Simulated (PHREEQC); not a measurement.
## Reverse-osmosis permeate (model solution)

Synthetic water in mg/kgw, 25 °C, pH 6.32, pe 0.7: Na 6.5; K 8.88; Ca 0.958; Mg 0.256; Cl 7.83; S(6) as SO4 14.3; Alkalinity as HCO3 2.87; Ba 1.22; Fe(2) 0.166; B 0.138; Br 0.13.

Valence states are taken as typed.

Model: ion-association model, phreeqc.dat, run in PHREEQC.

Each row changes one thing in this solution. This is a speciation only: nothing precipitates in the calculation.

```
case                                              CO2 (mol/kgw)  HCO3- (mol/kgw)  CaSO4 (mol/kgw)  MgSO4 (mol/kgw)  KSO4- (mol/kgw)  FeSO4 (mol/kgw)  SI of Siderite (FeCO3)  SI of Gypsum (CaSO4:2H2O)
------------------------------------------------  -------------  ---------------  ---------------  ---------------  ---------------  ---------------  ----------------------  -------------------------
as made                                                 4.95e-5          4.74e-5          4.77e-7          2.75e-7          2.07e-7          5.91e-8                   -3.05                      -3.99
temperature from 25 to 5 °C at the same typed pH        7.24e-5          4.75e-5          4.11e-7          1.62e-7          1.43e-7          4.06e-8                   -3.40                      -3.96
Mg from 0.256 to 0.768 mg/kgw                           4.94e-5          4.74e-5          4.73e-7          8.19e-7          2.06e-7          5.86e-8                   -3.05                      -3.99
Alkalinity from 2.87 to 8.61 mg/kgw                    0.000147         0.000141          4.73e-7          2.73e-7          2.06e-7          5.82e-8                   -2.58                      -3.99
```

Some of these states are supersaturated (in Barite, for instance). Away from 25 °C the constants follow the database's enthalpies or fits; those with neither stay at their 25 °C values.
